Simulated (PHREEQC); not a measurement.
NaOH is added in steps, without added water, to 1 kg of water holding 0.084 mol HF, 5.5e-05 mol NH4F and 0.001 mol (NH4)2SiF6, at 25 °C. Oxygen is held at 0.21 atm. No CO2 enters from the air. Precipitation was switched off in this run.

Base run: PHREEQC, ion-association model, wateq4f.dat. Each further column changes one thing. The table gives pH.

| NaOH added (mol) | base | Davies equation for every ion | metal-ligand complexes left out | all activity coefficients set to 1 | database phreeqc.dat |
|---|---|---|---|---|---|
| 0 | 2.16 | 2.17 | 2.16 | 2.16 | 2.10 |
| 0.01213 | 2.51 | 2.52 | 2.51 | 2.55 | 2.42 |
| 0.03031 | 2.93 | 2.93 | 2.93 | 3.00 | 2.85 |
| 0.04244 | 3.17 | 3.18 | 3.18 | 3.26 | 3.11 |
| 0.05456 | 3.43 | 3.43 | 3.44 | 3.52 | 3.38 |
| 0.06669 | 3.75 | 3.75 | 3.76 | 3.85 | 3.72 |
| 0.08488 | 5.75 | 5.77 | 5.77 | 5.81 | 5.75 |
| 0.097 | 11.66 | 11.67 | 11.65 | 11.77 | 11.65 |

wateq4f.dat counts part of the HF as a dimer, H2F2, which phreeqc.dat doesn't know; its constant is uncertain. SiF6-2 is the database's only silicon fluoride. phreeqc.dat and wateq4f.dat share most of their constants, so their agreement is no independent check.
